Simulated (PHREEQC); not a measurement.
PHREEQC input (ion-association model, wateq4f.dat):

```
SOLUTION 1
  temp 5
  units mol/kgw
  pH 7 charge
  C(4) 0.02
  K 0.04
  Cl 0.282
  Al 0.094
  N(5) 0.00045
  Fe(3) 0.00015
END
```

Output (species under 1e-12 mol/kgw left out):

```
Initial solution 1.

-----------------------------Solution composition------------------------------

	Elements           Molality       Moles

	Al                9.400e-02   9.400e-02
	C(4)              2.000e-02   2.000e-02
	Cl                2.820e-01   2.820e-01
	Fe(3)             1.500e-04   1.500e-04
	K                 4.000e-02   4.000e-02
	N(5)              4.500e-04   4.500e-04

----------------------------Description of solution----------------------------

                                       pH  =   5.638      Charge balance
                                       pe  =   4.000
                        Activity of water  =   0.993
                 Ionic strength (mol/kgw)  =   5.002e-01
                       Mass of water (kg)  =   1.000e+00
                 Total alkalinity (eq/kg)  =   3.970e-02
                       Total CO2 (mol/kg)  =   2.000e-02
                       Temperature (°C)  =   5.00
                  Electrical balance (eq)  =  -3.445e-13
 Percent error, 100*(Cat-|An|)/(Cat+|An|)  =  -0.00
                               Iterations  =   8
                                  Total H  = 1.110524e+02
                                  Total O  = 5.558757e+01

----------------------------Distribution of species----------------------------

                                               Log       Log       Log    mole V
   Species          Molality    Activity  Molality  Activity     Gamma  cm³/mol

   H+              2.990e-06   2.301e-06    -5.524    -5.638    -0.114      0.00
   OH-             1.248e-09   7.991e-10    -8.904    -9.097    -0.194     (0)
   H2O             5.551e+01   9.926e-01     1.744    -0.003     0.000     18.02
Al            9.400e-02
   Al+3            6.232e-02   5.892e-03    -1.205    -2.230    -1.024     (0)
   AlOH+2          2.725e-02   6.485e-03    -1.565    -2.188    -0.623     (0)
   Al(OH)2+        4.365e-03   3.049e-03    -2.360    -2.516    -0.156     (0)
   Al(OH)4-        3.723e-05   2.507e-05    -4.429    -4.601    -0.172     (0)
   Al(OH)3         3.184e-05   3.573e-05    -4.497    -4.447     0.050     (0)
C(4)          2.000e-02
   CO2             1.651e-02   1.853e-02    -1.782    -1.732     0.050     (0)
   HCO3-           3.486e-03   2.435e-03    -2.458    -2.614    -0.156     (0)
   CO3-2           1.240e-07   2.952e-08    -6.906    -7.530    -0.623     (0)
Cl            2.820e-01
   Cl-             2.820e-01   1.837e-01    -0.550    -0.736    -0.186     (0)
   FeCl+2          2.476e-08   5.542e-09    -7.606    -8.256    -0.650     (0)
   FeCl2+          1.212e-08   8.973e-09    -7.916    -8.047    -0.131     (0)
   FeCl3           1.469e-10   1.648e-10    -9.833    -9.783     0.050     (0)
Fe(3)         1.500e-04
   Fe(OH)2+        1.409e-04   9.842e-05    -3.851    -4.007    -0.156     (0)
   FeOH+2          6.942e-06   1.554e-06    -5.158    -5.809    -0.650     (0)
   Fe(OH)3         1.915e-06   2.148e-06    -5.718    -5.668     0.050     (0)
   Fe3(OH)4+5      4.307e-08   2.342e-11    -7.366   -10.630    -3.265     (0)
   FeCl+2          2.476e-08   5.542e-09    -7.606    -8.256    -0.650     (0)
   Fe+3            2.085e-08   1.971e-09    -7.681    -8.705    -1.024     (0)
   Fe2(OH)2+4      1.935e-08   1.576e-10    -7.713    -9.803    -2.089     (0)
   FeCl2+          1.212e-08   8.973e-09    -7.916    -8.047    -0.131     (0)
   Fe(OH)4-        5.112e-10   3.571e-10    -9.291    -9.447    -0.156     (0)
   FeCl3           1.469e-10   1.648e-10    -9.833    -9.783     0.050     (0)
K             4.000e-02
   K+              4.000e-02   2.606e-02    -1.398    -1.584    -0.186     (0)
N(5)          4.500e-04
   NO3-            4.500e-04   2.795e-04    -3.347    -3.554    -0.207     (0)

------------------------------Saturation indices-------------------------------

  Phase               SI** log IAP   log K(278 K,   1 atm)

  Al(OH)3(a)        2.48     14.67   12.20  Al(OH)3
  Boehmite          4.61     14.68   10.07  AlOOH
  CO2(g)           -0.54     -1.73   -1.19  CO2
  Diaspore          6.50     14.68    8.18  AlOOH
  Fe(OH)2.7Cl.3     9.33      6.29   -3.04  Fe(OH)2.7Cl0.3
  Fe(OH)3(a)        3.31      8.20    4.89  Fe(OH)3
  Gibbsite          5.36     14.67    9.31  Al(OH)3
  Goethite          8.44      8.20   -0.24  FeOOH
  H2(g)           -19.28    -22.33   -3.06  H2
  H2O(g)           -2.07     -0.00    2.06  H2O
  Hematite         18.79     16.41   -2.38  Fe2O3
  Maghemite        10.02     16.41    6.39  Fe2O3
  O2(g)           -51.92    -54.64   -2.71  O2

**For a gas, SI = log10(fugacity). Fugacity = pressure * phi / 1 atm.
  For ideal gases, phi = 1.
```

No solid was allowed to form. Saturation is exceeded, for instance for Al(OH)3(a), Hematite (slow to form); the values hold only as long as no solid forms. Away from 25 °C the constants follow the database's enthalpies or fits; those with neither stay at their 25 °C values. Rows of some solids may be left out of the saturation table. The pe isn't typed and stays at its default of 4, so the indices of metals, sulfur and redox gases mean little. Solids whose constants lack an enthalpy keep their 25 °C log K in the table.
